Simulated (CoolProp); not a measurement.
A single-stage vapour-compression cycle with the fluid: evaporating at 301.15 K (dew point), condensing at 336.15 K (bubble point), superheat 5 K, subcooling 8 K, compressor efficiency 0.65, no pressure losses. The same conditions are run with several fluids, on thermodynamics alone (safety and materials aside).

The numbers come from the reference Helmholtz-energy equation of state of each fluid (R404A: Lemmon 2003; n-perfluoropentane: Gao 2022; methanol: de Reuck 1993; diethyl ether: Thol 2014; cyclopentane: Gedanitz 2015; c-C4F8 (RC318): Platzer 1990) in CoolProp. The equations of Platzer and Polt are older, rougher fits. Blends and air are pseudo-pure fits.

Rank R404A, n-perfluoropentane, methanol, diethyl ether, cyclopentane, c-C4F8 (RC318) by cooling COP, highest first.

cyclopentane (5.28), diethyl ether (5.16), methanol (5.13), n-perfluoropentane (4.74), c-C4F8 (RC318) (4.66), R404A (4.07)

```json
[
 {"fluid": "R404A", "pressure ratio": "2.29", "discharge temperature (K)": "351.7", "refrigerating effect (kJ/kg)": "98.3", "volumetric capacity (kJ/m³)": "6700"},
 {"fluid": "n-perfluoropentane", "pressure ratio": "3.12", "discharge temperature (K)": "336.1", "refrigerating effect (kJ/kg)": "65.9", "volumetric capacity (kJ/m³)": "759"},
 {"fluid": "methanol", "pressure ratio": "4.82", "discharge temperature (K)": "440.1", "refrigerating effect (kJ/kg)": "1110", "volumetric capacity (kJ/m³)": "281"},
 {"fluid": "diethyl ether", "pressure ratio": "3.16", "discharge temperature (K)": "344.5", "refrigerating effect (kJ/kg)": "308", "volumetric capacity (kJ/m³)": "745"},
 {"fluid": "cyclopentane", "pressure ratio": "3.28", "discharge temperature (K)": "358.5", "refrigerating effect (kJ/kg)": "360", "volumetric capacity (kJ/m³)": "481"},
 {"fluid": "c-C4F8 (RC318)", "pressure ratio": "2.63", "discharge temperature (K)": "336.1", "refrigerating effect (kJ/kg)": "75.8", "volumetric capacity (kJ/m³)": "2280"}
]
```

The compression ends wet for: n-perfluoropentane; c-C4F8 (RC318).
